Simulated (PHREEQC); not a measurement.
Model water analysis in mmol/kgw, 75 °C, pH 7.1, pe 0.6: Na 134; K 4.65; Ca 2.28; Mg 2.73; Cl 136; S(6) 8.35; Alkalinity (meq/kgw) 0.00916; Ba 0.02.

Valence states are taken as typed.

Computed with PHREEQC (ion-association model, wateq4f.dat).

This is a speciation only: nothing precipitates in the calculation.

Problem. What charge-balance error does the model give?

Solution. charge-balance error -1.4 %.

Problem. In which forms is Ca present?

Solution. Ca+2 87 %, CaSO4 13 % of the Ca.

The solution is supersaturated, for example in Barite, so a real one may precipitate; this is no full list. At this temperature some constants are extrapolated from 25 °C, and those without enthalpy data are left unchanged.
